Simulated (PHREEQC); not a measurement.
PHREEQC input (ion-association model, wateq4f.dat):

```
SOLUTION 1
  temp 30
  units mmol/kgw
  pH 7 charge
  Cs 5
END
```

Output (species under 1e-12 mol/kgw left out):

```
Initial solution 1.

-----------------------------Solution composition------------------------------

	Elements           Molality       Moles

	Cs                5.000e-03   5.000e-03

----------------------------Description of solution----------------------------

                                       pH  =  11.505      Charge balance
                                       pe  =   4.000
                        Activity of water  =   1.000
                 Ionic strength (mol/kgw)  =   5.000e-03
                       Mass of water (kg)  =   1.000e+00
                 Total alkalinity (eq/kg)  =   5.000e-03
                       Temperature (°C)  =  30.00
                  Electrical balance (eq)  =  -3.123e-17
 Percent error, 100*(Cat-|An|)/(Cat+|An|)  =  -0.00
                               Iterations  =   8
                                  Total H  = 1.110174e+02
                                  Total O  = 5.551122e+01

----------------------------Distribution of species----------------------------

                                               Log       Log       Log    mole V
   Species          Molality    Activity  Molality  Activity     Gamma  cm³/mol

   OH-             5.000e-03   4.627e-03    -2.301    -2.335    -0.034     (0)
   H+              3.351e-12   3.127e-12   -11.475   -11.505    -0.030      0.00
   H2O             5.551e+01   9.998e-01     1.744    -0.000     0.000     18.09
Cs            5.000e-03
   Cs+             5.000e-03   4.632e-03    -2.301    -2.334    -0.033     (0)

------------------------------Saturation indices-------------------------------

  Phase               SI** log IAP   log K(303 K,   1 atm)

  H2(g)           -31.01    -34.18   -3.17  H2
  H2O(g)           -1.38     -0.00    1.38  H2O
  O2(g)           -19.50    -22.43   -2.93  O2

**For a gas, SI = log10(fugacity). Fugacity = pressure * phi / 1 atm.
  For ideal gases, phi = 1.
```

This is a speciation only: nothing precipitates in the calculation. Species that the database lacks are ignored. Rows of some solids may be left out of the saturation table. The pe isn't typed and stays at its default of 4, so the indices of metals, sulfur and redox gases mean little.
